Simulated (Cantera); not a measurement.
## Thermodynamics of silicon carbide growth, feed SiHCl₃ + C₂H₄ + H₂

Feed: 1 mol SiHCl₃, 0.31 mol C₂H₄, a varied amount of H₂, at 1.00 bar.

Method: chemical equilibrium by Gibbs-energy minimisation in Cantera with the NASA 1993 tables (ideal gas, pure condensed phases). Candidate condensed phases: C, C₆H₆, C₇H₈, C₈H₁₈, Si, SiC; 109 gas species. Mutual solubility and eutectic melting of coexisting phases are not modelled. The tables' values for SiCl₃ are old estimates. Kinetics and transport are ignored.

Stable condensed phases:

```
T in K \ n(H₂) in mol
         6.8 8.3  10  12  15  18  22  27  32  39  48  58
   2298    A   A   A   A   A   A   A   A   A   B   B   B
   2198    A   A   A   A   A   A   A   A   B   B   B   B
   2098    A   A   A   A   A   A   A   A   B   B   B   B
   1998    A   A   A   A   A   A   A   A   A   B   B   B
   1898    A   A   A   A   A   A   A   A   A   B   B   B
   1798    A   A   A   A   A   A   A   A   A   A   B   B
   1698    A   A   A   A   A   A   A   A   A   A   A   B
   1598    A   A   A   A   A   A   A   A   A   A   A   B
   1498    A   A   A   A   A   A   A   A   A   A   A   B
   1398    A   A   A   A   A   A   A   A   A   A   A   B
   1298    A   A   A   A   A   A   A   A   A   A   A   A
   1198    A   A   A   A   A   A   A   A   A   A   A   A
   1098    A   A   A   A   A   A   A   A   A   A   A   A
    998    A   A   A   A   A   A   A   A   A   A   A   A
```

A: SiC; B: Si + SiC.
